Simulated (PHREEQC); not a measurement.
PHREEQC input (ion-association model, phreeqc.dat):

```
SOLUTION 1
  temp 90
  units mol/kgw
  pH 7 charge
  Cl 0.00184
  Pb 0.00092
END
```

Output:

```
Initial solution 1.

-----------------------------Solution composition------------------------------

	Elements           Molality       Moles

	Cl                1.840e-03   1.840e-03
	Pb                9.200e-04   9.200e-04

----------------------------Description of solution----------------------------

                                       pH  =   5.453      Charge balance
                                       pe  =   4.000
    Specific Conductance (µS/cm,  90°C)  = 635
                        Density (g/cm³)  =   0.96554
                               Volume (L)  =   1.03596
                        Activity of water  =   1.000
                 Ionic strength (mol/kgw)  =   2.455e-03
                       Mass of water (kg)  =   1.000e+00
                 Total alkalinity (eq/kg)  =   3.963e-15
                       Temperature (°C)  =  90.00
                  Electrical balance (eq)  =   3.864e-14
 Percent error, 100*(Cat-|An|)/(Cat+|An|)  =   0.00
                               Iterations  =   9
                                  Total H  = 1.110124e+02
                                  Total O  = 5.550622e+01

----------------------------Distribution of species----------------------------

                                               Log       Log       Log    mole V
   Species          Molality    Activity  Molality  Activity     Gamma  cm³/mol

   H+              3.735e-06   3.525e-06    -5.428    -5.453    -0.025      0.00
   OH-             1.190e-07   1.117e-07    -6.925    -6.952    -0.027     -5.17
   H2O             5.551e+01   1.000e+00     1.744    -0.000     0.000     18.66
Cl            1.840e-03
   Cl-             1.689e-03   1.586e-03    -2.772    -2.800    -0.027     16.86
   PbCl+           1.505e-04   1.414e-04    -3.822    -3.850    -0.027      9.07
   PbCl2           1.311e-07   1.312e-07    -6.882    -6.882     0.000     37.74
   PbCl3-          2.446e-10   2.297e-10    -9.612    -9.639    -0.027     69.13
   PbCl4-2         3.379e-13   2.631e-13   -12.471   -12.580    -0.109    103.91
H(0)          1.033e-22
   H2              5.167e-23   5.170e-23   -22.287   -22.287     0.000     28.57
O(0)          5.203e-31
   O2              2.601e-31   2.603e-31   -30.585   -30.585     0.000     33.54
Pb            9.200e-04
   Pb+2            7.657e-04   5.960e-04    -3.116    -3.225    -0.109    -17.11
   PbCl+           1.505e-04   1.414e-04    -3.822    -3.850    -0.027      9.07
   PbOH+           3.510e-06   3.297e-06    -5.455    -5.482    -0.027     (0)
   PbCl2           1.311e-07   1.312e-07    -6.882    -6.882     0.000     37.74
   Pb2OH+3         7.730e-08   4.400e-08    -7.112    -7.357    -0.245     (0)
   Pb3(OH)4+2      6.962e-09   5.420e-09    -8.157    -8.266    -0.109     (0)
   Pb(OH)2         3.637e-10   3.639e-10    -9.439    -9.439     0.000     (0)
   PbCl3-          2.446e-10   2.297e-10    -9.612    -9.639    -0.027     69.13
   PbCl4-2         3.379e-13   2.631e-13   -12.471   -12.580    -0.109    103.91
   Pb(OH)3-        1.262e-15   1.185e-15   -14.899   -14.926    -0.027     (0)
   Pb(OH)4-2       9.897e-22   7.704e-22   -21.004   -21.113    -0.109     (0)

------------------------------Saturation indices-------------------------------

  Phase               SI** log IAP   log K(363 K,   1 atm)

  H2(g)           -19.17    -22.29   -3.12  H2
  H2O(g)           -0.16     -0.00    0.16  H2O
  O2(g)           -27.47    -30.58   -3.11  O2
  Pb(OH)2           1.37      7.68    6.31  Pb(OH)2

**For a gas, SI = log10(fugacity). Fugacity = pressure * phi / 1 atm.
  For ideal gases, phi = 1.
```

No solid was allowed to form. Examples of supersaturated solids here: Pb(OH)2. Others may be too. Complexes and solids missing from the database can't appear. Constants without temperature data keep their 25 °C values here. Rows of some solids may be left out of the saturation table. The pe isn't typed and stays at its default of 4, so the indices of metals, sulfur and redox gases mean little. The printed conductance leaves out ions that have no diffusion coefficient in the database. Solids whose constants lack an enthalpy keep their 25 °C log K in the table.
